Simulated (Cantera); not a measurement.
Charge: 1 mol Si2H6, a varied amount of O2, 1.1 mol H2, equilibrated at 0.220 bar.

Equilibrium computed with Cantera from the NASA thermochemical tables; the gas is ideal and each condensed phase is pure. Candidate condensed phases: H2O, Si, SiO2; 18 gas species. The feed counts by its element totals alone. Each liquid is taken as pure. Mutual solubility and eutectic melting of coexisting phases are not modelled. The tables hold silica as quartz up to 1696 K and as liquid above; real silica turns to tridymite and cristobalite and melts near 1996 K. Equilibrium is a limit: real reactors are often held back by kinetics, nucleation or transport.

What condenses at these points (T in K, n(O2) in mol): (1800, 0.07); (1500, 0.65); (1950, 0.12); (1950, 0.07); (1275, 0.07); (1575, 3.4)?


```json
[
 {"T (K)": "1800", "n(O2) in mol": "0.07", "condensed phases": "Si", "Si condensed (%)": "93.0"},
 {"T (K)": "1500", "n(O2) in mol": "0.65", "condensed phases": "Si + SiO2", "Si condensed (%)": "99.5"},
 {"T (K)": "1950", "n(O2) in mol": "0.12", "condensed phases": "Si", "Si condensed (%)": "88.0"},
 {"T (K)": "1950", "n(O2) in mol": "0.07", "condensed phases": "Si", "Si condensed (%)": "93.0"},
 {"T (K)": "1275", "n(O2) in mol": "0.07", "condensed phases": "Si + SiO2", "Si condensed (%)": "100.0"},
 {"T (K)": "1575", "n(O2) in mol": "3.4", "condensed phases": "SiO2", "Si condensed (%)": "100.0"}
]
```
